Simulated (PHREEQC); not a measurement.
Predominance of As at 10 °C: total As 2e-08 mol/kgw, C(4) 0.01, in an inert sodium salt; pH is set by adding NaOH or an inert acid, and the ionic strength runs from 0.13 to 0.26 mol/kgw over the map. No CO2 enters from the air. The second axis is pe, inside the stability field of water, with full redox equilibrium; C(-4) is shut off. The run lets Arsenolite, As_native precipitate or redissolve, and no other solid.  Each point names the form that holds most of the As.

All values are PHREEQC results (ion-association model, wateq4f.dat), not measurements.

Q: Which form predominates at each of these points? (1) pH 10, pe -1 (Eh -0.06 V); (2) pH 5, pe 12.5 (Eh 0.70 V); (3) pH 10, pe 9.5 (Eh 0.53 V); (4) pH 1, pe 17 (Eh 0.96 V); (5) pH 4, pe 11 (Eh 0.62 V); (6) pH 3, pe 2 (Eh 0.11 V); (7) pH 13, pe -2.5 (Eh -0.14 V).

A: (1) HAsO4-2; (2) H2AsO4-; (3) HAsO4-2; (4) H3AsO4 (aq); (5) H2AsO4-; (6) H3AsO3 (aq); (7) AsO4-3.

Phases and species missing from the database can't appear, and slow reactions may keep a real system off this map. At this temperature some constants are extrapolated from 25 °C, and those without enthalpy data are left unchanged.
